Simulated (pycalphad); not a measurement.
Al-Mg solution, phase liquid, at 977 °C; mixing quantities and activities refer to the pure elements in the same phase at that temperature, stable or not.

CALPHAD calculation (pycalphad, COST 507 light-alloy database (1999)), 1 atm. The data set is of 1999 and partly superseded.

```json
[
 {"x(Mg)": "0.02", "ΔH mix (kJ/mol)": "-0.16", "ΔG mix (kJ/mol)": "-1.04", "excess S (J/mol/K)": "-0.11", "a(Al)": "0.980", "a(Mg)": "0.0177", "stable as one phase?": "yes"},
 {"x(Mg)": "0.05", "ΔH mix (kJ/mol)": "-0.41", "ΔG mix (kJ/mol)": "-2.13", "excess S (J/mol/K)": "-0.28", "a(Al)": "0.950", "a(Mg)": "0.0438", "stable as one phase?": "yes"},
 {"x(Mg)": "0.1", "ΔH mix (kJ/mol)": "-0.83", "ΔG mix (kJ/mol)": "-3.51", "excess S (J/mol/K)": "-0.55", "a(Al)": "0.901", "a(Mg)": "0.0871", "stable as one phase?": "yes"},
 {"x(Mg)": "0.2", "ΔH mix (kJ/mol)": "-1.62", "ΔG mix (kJ/mol)": "-5.47", "excess S (J/mol/K)": "-1.08", "a(Al)": "0.797", "a(Mg)": "0.178", "stable as one phase?": "yes"},
 {"x(Mg)": "0.3", "ΔH mix (kJ/mol)": "-2.29", "ΔG mix (kJ/mol)": "-6.71", "excess S (J/mol/K)": "-1.55", "a(Al)": "0.688", "a(Mg)": "0.279", "stable as one phase?": "yes"},
 {"x(Mg)": "0.4", "ΔH mix (kJ/mol)": "-2.77", "ΔG mix (kJ/mol)": "-7.37", "excess S (J/mol/K)": "-1.91", "a(Al)": "0.574", "a(Mg)": "0.390", "stable as one phase?": "yes"},
 {"x(Mg)": "0.5", "ΔH mix (kJ/mol)": "-3.00", "ΔG mix (kJ/mol)": "-7.53", "excess S (J/mol/K)": "-2.14", "a(Al)": "0.464", "a(Mg)": "0.507", "stable as one phase?": "yes"},
 {"x(Mg)": "0.6", "ΔH mix (kJ/mol)": "-2.95", "ΔG mix (kJ/mol)": "-7.20", "excess S (J/mol/K)": "-2.20", "a(Al)": "0.361", "a(Mg)": "0.622", "stable as one phase?": "yes"},
 {"x(Mg)": "0.7", "ΔH mix (kJ/mol)": "-2.61", "ΔG mix (kJ/mol)": "-6.40", "excess S (J/mol/K)": "-2.05", "a(Al)": "0.269", "a(Mg)": "0.728", "stable as one phase?": "yes"},
 {"x(Mg)": "0.8", "ΔH mix (kJ/mol)": "-1.99", "ΔG mix (kJ/mol)": "-5.11", "excess S (J/mol/K)": "-1.66", "a(Al)": "0.186", "a(Mg)": "0.823", "stable as one phase?": "yes"},
 {"x(Mg)": "0.9", "ΔH mix (kJ/mol)": "-1.10", "ΔG mix (kJ/mol)": "-3.25", "excess S (J/mol/K)": "-0.99", "a(Al)": "0.104", "a(Mg)": "0.909", "stable as one phase?": "yes"},
 {"x(Mg)": "0.95", "ΔH mix (kJ/mol)": "-0.57", "ΔG mix (kJ/mol)": "-1.97", "excess S (J/mol/K)": "-0.54", "a(Al)": "0.0567", "a(Mg)": "0.953", "stable as one phase?": "yes"},
 {"x(Mg)": "0.98", "ΔH mix (kJ/mol)": "-0.23", "ΔG mix (kJ/mol)": "-0.97", "excess S (J/mol/K)": "-0.22", "a(Al)": "0.0243", "a(Mg)": "0.981", "stable as one phase?": "yes"}
]
```
